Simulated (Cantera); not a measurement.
Predominance diagram of Ca at 850 K against the partial pressures of O₂ and F₂ (log10, bar). Cantera with NASA thermochemical tables; ideal gases at 1 bar, condensed phases pure. Candidates: Ca(s), CaF₂(s), CaO(s). Only these pure phases compete in this equilibrium. Not in the tables: oxide halides.

```
log p(F₂) \ log p(O₂)
        columns: -40, -38, -36.1, -34.1, -32.2, -30.2, -28.3, -26.3, -24.4, -22.4, -20.5, -18.5, -16.6, -14.6, -12.7, -10.7, -8.8, -6.8, -4.9, -2.9, -1, 1
      1  A A A A A A A A A A A A A A A A A A A A A A
     -2  A A A A A A A A A A A A A A A A A A A A A A
     -5  A A A A A A A A A A A A A A A A A A A A A A
     -8  A A A A A A A A A A A A A A A A A A A A A A
    -11  A A A A A A A A A A A A A A A A A A A A A A
    -14  A A A A A A A A A A A A A A A A A A A A A A
    -17  A A A A A A A A A A A A A A A A A A A A A A
    -20  A A A A A A A A A A A A A A A A A A A A A A
    -23  A A A A A A A A A A A A A A A A A A A A A A
    -26  A A A A A A A A A A A A A A A A A A A A A A
    -29  A A A A A A A A A A A A A A A A A A A A A A
    -32  A A A A A A A A A A A A A A A A A A A A A A
    -35  A A A A A A A A A A A A A A A A A A A B B B
    -38  A A A A A A A A A A A A A A A A B B B B B B
    -41  A A A A A A A A A A A A A B B B B B B B B B
```

A: CaF₂(s); B: CaO(s).
